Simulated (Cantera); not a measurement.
A perfectly stirred reactor is fed with CH3OH : O2 : N2 = 1 : 2.63 : 9.89 (molar parts), equivalence ratio 0.57, at 0.260 bar; it is adiabatic with a 800 K inlet, and is followed from long to short residence time, starting on the burning branch (τ in s: 0.49, 0.2, 0.082, 0.033, 0.014, 0.0056, 0.0023, 0.00094, 0.00038, 0.00016, 6.4e-05).

Computed with Cantera and GRI-Mech 3.0 (53 species, 325 reactions). GRI-Mech 3.0 was tuned for natural gas; its chemistry of methanol as a main component is partial and can be far from experiment.

x: mole fraction; the columns are a selection and need not sum to one.

| τ (s) | T (K) | x CH3OH | x O2 | x H2O2 | x CH2O | x HO2 | x C2H2 |
|---|---|---|---|---|---|---|---|
| 0.49 | 2034 | 7.06e-7 | 0.0797 | 4.41e-8 | 6.76e-7 | (withheld) | <1e-12 |
| 0.20 | 2025 | 1.43e-6 | 0.0799 | 4.73e-8 | 1.39e-6 | (withheld) | <1e-12 |
| 0.082 | 2009 | 2.70e-6 | 0.0801 | 5.51e-8 | 2.67e-6 | (withheld) | <1e-12 |
| 0.033 | 1982 | 4.97e-6 | 0.0804 | 7.02e-8 | 4.98e-6 | (withheld) | <1e-12 |
| 0.014 | 1948 | 8.93e-6 | 0.0809 | 9.24e-8 | 8.96e-6 | (withheld) | 2.01e-12 |
| 0.0056 | 1903 | 1.75e-5 | 0.0818 | 1.26e-7 | 1.73e-5 | (withheld) | 1.00e-11 |
| 0.0023 | 1856 | 3.66e-5 | 0.0830 | 1.72e-7 | 3.51e-5 | (withheld) | 5.34e-11 |
| 0.00094 | 1809 | 8.71e-5 | 0.0854 | 2.47e-7 | 8.05e-5 | (withheld) | 3.18e-10 |
| 0.00038 | 1752 | 0.000281 | 0.0915 | 4.91e-7 | 0.000247 | (withheld) | 2.46e-9 |
| 0.00016 | 800 | 0.0740 | 0.195 | <1e-12 | <1e-12 | <1e-12 | <1e-12 |
| 6.4e-5 | 800 | 0.0740 | 0.195 | <1e-12 | <1e-12 | <1e-12 | <1e-12 |

Problem. What belongs in the gaps?

Solution. 
- 0.49, x HO2: 1.45e-6
- 0.20, x HO2: 1.62e-6
- 0.082, x HO2: 2.04e-6
- 0.033, x HO2: 2.98e-6
- 0.014, x HO2: 4.69e-6
- 0.0056, x HO2: 8.05e-6
- 0.0023, x HO2: 1.45e-5
- 0.00094, x HO2: 3.01e-5
- 0.00038, x HO2: 9.16e-5
